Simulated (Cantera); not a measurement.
Charge: 1 mol acetone, 0.23 mol CO2, 0.22 mol NH3, held at 0.0100 bar.

Method: chemical equilibrium by Gibbs-energy minimisation in Cantera with the NASA 1993 tables (ideal gas, pure condensed phases). The feed counts by its element totals alone. Equilibrium is a limit: real reactors are often held back by kinetics, nucleation or transport. All values below are at 877 °C.

| species | before | after |
|---|---|---|
| CO | 0.298 | 0.583 |
| H2 | 0.679 | 0.349 |
| CO2 | 3.50e-5 | 0.0327 |
| H2O | 9.49e-5 | 0.0233 |
| N2 | 0.0225 | 0.0123 |
| CH4 | 0.000108 | 1.17e-7 |
| C(graphite), mol | 1.77 | 0 |
Gas species are given as mole fractions.

### Question
What was changed between the two runs?
(A) acetone replaced by C3H8
(B) pressure from 0.0100 bar to 75.0 bar
(C) CO2 from 0.23 to 3.7 mol
(D) CO2 from 0.23 to 2.5 mol

### Answer
D, CO2 from 0.23 to 2.5 mol
